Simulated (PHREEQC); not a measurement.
Part of a PHREEQC output (ion-association model, wateq4f.dat) (species under 1e-09 mol/kgw left out):

```
Initial solution 1.

-----------------------------Solution composition------------------------------

	Elements           Molality       Moles

	Ca                1.200e-04   1.200e-04
	Cl                2.400e-04   2.400e-04
	F                 3.150e-02   3.150e-02

----------------------------Description of solution----------------------------

                                       pH  =   2.513      Charge balance
                                       pe  =   4.000
                        Activity of water  =   0.999
                 Ionic strength (mol/kgw)  =   3.623e-03
                       Mass of water (kg)  =   1.000e+00
                 Total alkalinity (eq/kg)  =  -3.150e-02
                       Temperature (°C)  =  65.00
                  Electrical balance (eq)  =   1.813e-13
 Percent error, 100*(Cat-|An|)/(Cat+|An|)  =   0.00
                               Iterations  =   8
                                  Total H  = 1.110439e+02
                                  Total O  = 5.550622e+01

----------------------------Distribution of species----------------------------

                                               Log       Log       Log    mole V
   Species          Molality    Activity  Molality  Activity     Gamma  cm³/mol

   H+              3.273e-03   3.068e-03    -2.485    -2.513    -0.028      0.00
   H2O             5.551e+01   9.994e-01     1.744    -0.000     0.000     18.37
Ca            1.200e-04
   Ca+2            1.150e-04   8.719e-05    -3.939    -4.060    -0.120     (0)
   CaF+            5.035e-06   4.700e-06    -5.298    -5.328    -0.030     (0)
Cl            2.400e-04
   Cl-             2.400e-04   2.235e-04    -3.620    -3.651    -0.031     (0)
F             3.150e-02
   HF              2.706e-02   2.709e-02    -1.568    -1.567     0.000     (0)
   F-              2.920e-03   2.719e-03    -2.535    -2.566    -0.031     (0)
   H2F2            4.074e-04   4.077e-04    -3.390    -3.390     0.000     (0)
   HF2-            3.476e-04   3.236e-04    -3.459    -3.490    -0.031     (0)
   CaF+            5.035e-06   4.700e-06    -5.298    -5.328    -0.030     (0)

------------------------------Saturation indices-------------------------------

  Phase               SI** log IAP   log K(338 K,   1 atm)

  Fluorite          1.09     -9.19  -10.28  CaF2
  H2(g)           -13.03    -16.33   -3.30  H2
  H2O(g)           -0.60     -0.00    0.60  H2O
  O2(g)           -45.26    -48.34   -3.08  O2
  Portlandite     -19.15      0.97   20.11  Ca(OH)2

**For a gas, SI = log10(fugacity). Fugacity = pressure * phi / 1 atm.
  For ideal gases, phi = 1.
```

Task: What share of the F does its main species hold, and what mean charge does dissolved F carry?

Result: HF holds 86 % of the F; over all its species the charge per F is -0.10.

This is a speciation only: nothing precipitates in the calculation. The solution is supersaturated, for example in Fluorite, so a real one may precipitate; this is no full list. Away from 25 °C the constants follow the database's enthalpies or fits; those with neither stay at their 25 °C values. Rows of some solids may be left out of the saturation table. The pe isn't typed and stays at its default of 4, so the indices of metals, sulfur and redox gases mean little. Solids whose constants lack an enthalpy keep their 25 °C log K in the table.
